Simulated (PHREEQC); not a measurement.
Part of a PHREEQC output (ion-association model, wateq4f.dat) (species under 1e-09 mol/kgw left out):

```
Initial solution 1.

-----------------------------Solution composition------------------------------

	Elements           Molality       Moles

	Al                7.153e-04   7.153e-04
	Ca                3.368e-04   3.368e-04
	Cl                5.105e-04   5.105e-04
	K                 6.061e-06   6.061e-06
	Mg                1.719e-03   1.719e-03
	N(5)              3.338e-05   3.338e-05
	Na                4.480e-03   4.480e-03
	O(0)              3.106e-05   3.106e-05
	S(6)              5.153e-03   5.153e-03

----------------------------Description of solution----------------------------

                                       pH  =   3.770
                                       pe  =  10.800
                        Activity of water  =   1.000
                 Ionic strength (mol/kgw)  =   1.490e-02
                       Mass of water (kg)  =   1.000e+00
                 Total alkalinity (eq/kg)  =  -2.232e-04
                       Temperature (°C)  =  15.00
                  Electrical balance (eq)  =   1.181e-04
 Percent error, 100*(Cat-|An|)/(Cat+|An|)  =   0.67
                               Iterations  =   6
                                  Total H  = 1.110127e+02
                                  Total O  = 5.552696e+01

---------------------------------Redox couples---------------------------------

	Redox couple             pe  Eh (volts)

	O(-2)/O(0)          17.4054      0.9951

----------------------------Distribution of species----------------------------

                                               Log       Log       Log    mole V
   Species          Molality    Activity  Molality  Activity     Gamma  cm³/mol

   H+              1.884e-04   1.698e-04    -3.725    -3.770    -0.045      0.00
   H2O             5.551e+01   9.998e-01     1.744    -0.000     0.000     18.03
Al            7.153e-04
   AlSO4+          5.084e-04   4.511e-04    -3.294    -3.346    -0.052     (0)
   Al+3            1.653e-04   6.500e-05    -3.782    -4.187    -0.405     (0)
   Al(SO4)2-       3.845e-05   3.412e-05    -4.415    -4.467    -0.052     (0)
   AlOH+2          3.110e-06   1.955e-06    -5.507    -5.709    -0.202     (0)
   Al(OH)2+        4.009e-08   3.570e-08    -7.397    -7.447    -0.050     (0)
   AlHSO4+2        1.021e-08   6.303e-09    -7.991    -8.200    -0.209     (0)
Ca            3.368e-04
   Ca+2            2.621e-04   1.647e-04    -3.582    -3.783    -0.202     (0)
   CaSO4           7.463e-05   7.489e-05    -4.127    -4.126     0.001     (0)
   CaHSO4+         7.512e-08   6.659e-08    -7.124    -7.177    -0.052     (0)
Cl            5.105e-04
   Cl-             5.105e-04   4.514e-04    -3.292    -3.345    -0.054     (0)
K             6.061e-06
   K+              5.974e-06   5.281e-06    -5.224    -5.277    -0.054     (0)
   KSO4-           8.731e-08   7.775e-08    -7.059    -7.109    -0.050     (0)
Mg            1.719e-03
   Mg+2            1.338e-03   8.485e-04    -2.873    -3.071    -0.198     (0)
   MgSO4           3.811e-04   3.824e-04    -3.419    -3.417     0.001     (0)
N(5)          3.338e-05
   NO3-            3.338e-05   2.943e-05    -4.476    -4.531    -0.055     (0)
Na            4.480e-03
   Na+             4.428e-03   3.931e-03    -2.354    -2.405    -0.052     (0)
   NaSO4-          5.201e-05   4.631e-05    -4.284    -4.334    -0.050     (0)
O(0)          3.106e-05
   O2              1.553e-05   1.558e-05    -4.809    -4.807     0.001     (0)
S(6)          5.153e-03
   SO4-2           4.022e-03   2.510e-03    -2.396    -2.600    -0.205     (0)
   AlSO4+          5.084e-04   4.511e-04    -3.294    -3.346    -0.052     (0)
   MgSO4           3.811e-04   3.824e-04    -3.419    -3.417     0.001     (0)
   CaSO4           7.463e-05   7.489e-05    -4.127    -4.126     0.001     (0)
   NaSO4-          5.201e-05   4.631e-05    -4.284    -4.334    -0.050     (0)
   Al(SO4)2-       3.845e-05   3.412e-05    -4.415    -4.467    -0.052     (0)
   HSO4-           3.790e-05   3.363e-05    -4.421    -4.473    -0.052     (0)
   KSO4-           8.731e-08   7.775e-08    -7.059    -7.109    -0.050     (0)
   CaHSO4+         7.512e-08   6.659e-08    -7.124    -7.177    -0.052     (0)
   AlHSO4+2        1.021e-08   6.303e-09    -7.991    -8.200    -0.209     (0)

------------------------------Saturation indices-------------------------------

  Phase               SI** log IAP   log K(288 K,   1 atm)

  Al(OH)3(a)       -4.35      7.12   11.47  Al(OH)3
  AlumK            -9.31    -14.67   -5.35  KAl(SO4)2:12H2O
  Alunite          -0.30     -0.42   -0.12  KAl3(SO4)2(OH)6
  Basaluminite     -4.35     18.35   22.70  Al4(OH)10SO4
  Boehmite         -2.18      7.12    9.30  AlOOH
  Brucite         -13.06      4.47   17.53  Mg(OH)2
  Diaspore         -0.38      7.12    7.51  AlOOH
  Epsomite         -3.46     -5.67   -2.21  MgSO4:7H2O
  Gibbsite         -1.57      7.12    8.69  Al(OH)3
  Gypsum           -1.80     -6.38   -4.58  CaSO4:2H2O
  H2(g)           -29.14    -32.25   -3.11  H2
  H2O(g)           -1.78     -0.00    1.78  H2O
  Halite           -7.31     -5.75    1.56  NaCl
  Jurbanite         0.21     -3.02   -3.23  AlOHSO4
  Mirabilite       -5.82     -7.41   -1.60  Na2SO4:10H2O
  O2(g)            -2.00     -4.81   -2.81  O2
  Portlandite     -19.83      3.76   23.59  Ca(OH)2
  Thenardite       -7.25     -7.41   -0.16  Na2SO4

**For a gas, SI = log10(fugacity). Fugacity = pressure * phi / 1 atm.
  For ideal gases, phi = 1.
```

### Question
What share of the Ca does its main species hold, and what mean charge does dissolved Ca carry?

### Answer
Ca+2 holds 78 % of the Ca; over all its species the charge per Ca is 1.56.

Precipitation was switched off in this run. Complexes and solids missing from the database can't appear. Rows of some solids may be left out of the saturation table. Solids whose constants lack an enthalpy keep their 25 °C log K in the table.
